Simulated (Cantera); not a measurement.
A perfectly stirred reactor is fed with 6.23 % C2H4, 19.7 % O2, 74.1 % N2, equivalence ratio 0.95, at 1.00 bar; it is adiabatic with a 525 K inlet, and is followed from long to short residence time, starting on the burning branch (τ in s: 0.14, 0.07, 0.037, 0.019, 0.0098, 0.0051, 0.0026, 0.0014, 0.00071, 0.00037, 0.00019, 9.9e-05).

Cantera simulation using GRI-Mech 3.0 (53 species, 325 reactions); the numbers are that mechanism's predictions, not measurements. GRI-Mech 3.0 was tuned for natural gas; its chemistry of ethylene as a main component is partial and can be far from experiment.

Problem. Predict: blow-out, bracketed by the residence times tried; x(C2H4) at τ = 0.140 s; x(O2) at τ = 0.140 s; x(O) at τ = 0.140 s; x(C2H2) at τ = 0.140 s; x(NO) at τ = 0.140 s; x(C2H4) at τ = 2.60 ms; x(O2) at τ = 2.60 ms; x(O) at τ = 2.60 ms; x(C2H2) at τ = 2.60 ms; x(NO) at τ = 2.60 ms.

Solution. 
| Property | Result |
|---|---|
| blow-out, bracketed by the residence times tried | burning at 99.0 µs, the shortest tried |
| x(C2H4) at τ = 0.140 s | 4.52e-7 |
| x(O2) at τ = 0.140 s | 0.0175 |
| x(O) at τ = 0.140 s | 0.00142 |
| x(C2H2) at τ = 0.140 s | 5.18e-7 |
| x(NO) at τ = 0.140 s | 0.00467 |
| x(C2H4) at τ = 2.60 ms | 1.39e-5 |
| x(O2) at τ = 2.60 ms | 0.0259 |
| x(O) at τ = 2.60 ms | 0.00387 |
| x(C2H2) at τ = 2.60 ms | 9.06e-6 |
| x(NO) at τ = 2.60 ms | 0.000695 |
